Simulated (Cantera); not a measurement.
Standard-state values (1 bar) from the NASA 1993 polynomials, evaluated with Cantera. Values are per mole of reaction as written; species without (g) are pure solids or liquids, kept so even where they would boil at 1 bar. ZrN: taken at fixed stoichiometry.

3 H2O2(g) + 5 ZrN = 3 NO2(g) + 5 Zr + 2 NH3(g)

```csv
T (K),ΔH° (kJ),ΔS° (J/K),ΔG° (kJ),log10 K
1650,2218.7,362.0,1621.5,-51.33
1700,2216.7,360.8,1603.4,-49.27
1750,?,?,?,?
1800,?,?,?,?
1850,?,?,?,?
1900,2209.2,356.6,1531.7,-42.11
1950,2207.5,355.7,1513.9,-40.55
2000,?,?,?,?
2050,2204.3,354.1,1478.4,-37.67
2100,2202.8,353.4,1460.7,-36.33
```

Fill in the missing entries.


- 1750, ΔH° (kJ): 2214.8
- 1750, ΔS° (J/K): 359.7
- 1750, ΔG° (kJ): 1585.4
- 1750, log10 K: -47.32
- 1800, ΔH° (kJ): 2212.9
- 1800, ΔS° (J/K): 358.6
- 1800, ΔG° (kJ): 1567.4
- 1800, log10 K: -45.48
- 1850, ΔH° (kJ): 2211.0
- 1850, ΔS° (J/K): 357.6
- 1850, ΔG° (kJ): 1549.5
- 1850, log10 K: -43.75
- 2000, ΔH° (kJ): 2205.9
- 2000, ΔS° (J/K): 354.9
- 2000, ΔG° (kJ): 1496.1
- 2000, log10 K: -39.07
